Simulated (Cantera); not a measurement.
Input (Python, Cantera) and output of one run.

```python
import numpy as np
import cantera as ct

gas_names = """
    C CCL CCLF3 CCL2 CCL2F2 CCL3 CCL3F CCL4 CF CF2 CF3 CF4 CH CHCL CHCLF2 CHCL2F CHCL3 CHF3 CH2 CH2CLF
    CH2CL2 CH2F2 CH3 CH3CL CH3F CH4 C2 C2CL2 C2CL4 C2CL6 C2F2 C2F4 C2H C2HCL C2HF C2H2,acetylene
    C2H2,vinylidene C2H3,vinyl C2H4 C2H5 C2H6 C3 C3H3,propargyl C3H4,allene C3H4,propyne C3H4,cyclo-
    C3H5,allyl C3H6,propylene C3H6,cyclo- C3H7,n-propyl C3H7,i-propyl C3H8 C4 C4H2 C4H4,1,3-cyclo-
    C4H6,butadiene C4H6,2-butyne C4H6,cyclo- C4H8,1-butene C4H8,cis2-buten C4H8,tr2-butene
    C4H8,isobutene C4H8,cyclo- C4H9,n-butyl C4H9,i-butyl C4H9,s-butyl C4H9,t-butyl C4H10,isobutane
    C4H10,n-butane C5 C5H6,1,3cyclo- C5H8,cyclo- C5H10,1-pentene C5H10,cyclo- C5H11,pentyl
    C5H11,t-pentyl C5H12,n-pentane C5H12,i-pentane CH3C(CH3)2CH3 C6H2 C6H5,phenyl C6H6 C6H10,cyclo-
    C6H12,1-hexene C6H12,cyclo- C6H13,n-hexyl C7H7,benzyl C7H8 C7H14,1-heptene C7H15,n-heptyl
    C7H16,n-heptane C8H8,styrene C8H10,ethylbenz C8H16,1-octene C8H17,n-octyl C8H18,isooctane
    C8H18,n-octane C9H19,n-nonyl C10H8,naphthale C10H21,n-decyl C12H9,o-bipheny C12H10,bipheny CL CLF
    CLF3 CL2 F F2 H HCL HF H2 H2F2 H3F3 H4F4 H5F5 H6F6 H7F7
""".split()
cond_names = """
    C(gr) C6H6(L) C7H8(L) C8H18(L),n-octa
""".split()


def load(file, names, dense=False):
    # The tables refer to 1 bar. Condensed volumes are neglected.
    table = {s.name: s for s in ct.Species.list_from_file(file)}
    out = []
    for n in names:
        d = dict(table[n].input_data)
        d["thermo"] = dict(d["thermo"], **{"reference-pressure": 1e5})
        if dense:
            d["equation-of-state"] = {"model": "constant-volume", "density": "1e6 g/cm^3"}
        out.append(ct.Species.from_dict(d))
    return out


gas = ct.Solution(thermo="ideal-gas", species=load("nasa_gas.yaml", gas_names))
cond = {s.name: ct.Solution(thermo="fixed-stoichiometry", species=[s], name=s.name)
        for s in load("nasa_condensed.yaml", cond_names, dense=True)}
atoms = {
    'CHF3': {'C': 1, 'H': 1, 'F': 3},
    'HCl': {'H': 1, 'CL': 1},
}
top_T = {'C(gr)': 4500}  # K; cautious upper limits of use, not melting points


def equilibrate(T, P, feed):
    n = {}
    for name, mol in feed.items():
        for a, k in atoms[name].items():
            n[a] = n.get(a, 0.0) + k * mol
    gas.TPX = T, P, n
    mass = sum(n.values()) * gas.mean_molecular_weight
    gas.equilibrate("TP")
    valid = [c for c in cond.values() if c.min_temp <= T <= top_T.get(c.name, c.max_temp)]
    mix = ct.Mixture([(gas, mass / gas.mean_molecular_weight)] + [(c, 0.0) for c in valid])
    mix.T, mix.P = T, P
    mix.equilibrate("TP", solver="vcs", rtol=1e-11, max_steps=5000)
    return mix


results = []
T = 875  # K
P = 6900  # Pa
for m in [0.012, 0.021, 0.037, 0.066, 0.12, 0.21, 0.38, 0.68]:
    feed = {'CHF3': 1, 'HCl': m}  # mol
    mix = equilibrate(T, P, feed)
    results.append((T, P, feed, dict(zip(mix.species_names, mix.species_moles))))

top = {s: max(r[3][s] / sum(r[3][g] for g in gas_names) for r in results) for s in gas_names}
cols = sorted((s for s in top if top[s] > 0.001), key=lambda s: -top[s])[:7]
seen = [c for c in cond_names if any(r[3].get(c, 0) > 1e-12 for r in results)]
print("log10 of partial pressures in bar; condensed amounts in mol")
print(f"{'n(HCl)':>10s}" + "".join(f"{s[:9]:>10s}" for s in cols + seen))
for T, P, feed, n in results:
    ng = sum(n[g] for g in gas_names)
    print(f"{feed['HCl']:10.4g}" + "".join(f"{np.log10(max(n[s] / ng * P / 1e5, 1e-99)):10.3f}" for s in cols)
          + "".join(f"{n.get(c, 0):10.4g}" for c in seen))
```

It prints:

```
log10 of partial pressures in bar; condensed amounts in mol
    n(HCl)        HF       CF4       HCL       CL2     CCLF3     C(gr)
     0.012    -1.341    -1.642    -3.264    -7.308    -5.586       0.5
     0.021    -1.343    -1.644    -3.023    -6.823    -5.345       0.5
     0.037    -1.348    -1.649    -2.782    -6.334    -5.104       0.5
     0.066    -1.356    -1.657    -2.539    -5.836    -4.861       0.5
      0.12    -1.370    -1.672    -2.294    -5.325    -4.617    0.5001
      0.21    -1.393    -1.696    -2.075    -4.853    -4.399    0.5002
      0.38    -1.434    -1.739    -1.860    -4.364    -4.186    0.5006
      0.68    -1.495    -1.806    -1.675    -3.903    -4.006     0.502
```

Method: chemical equilibrium by Gibbs-energy minimisation in Cantera with the NASA 1993 tables (ideal gas, pure condensed phases). Condensed phases not in the tables: fluorocarbon polymer. Gases not in the tables: C2F6 and larger saturated fluorocarbons.
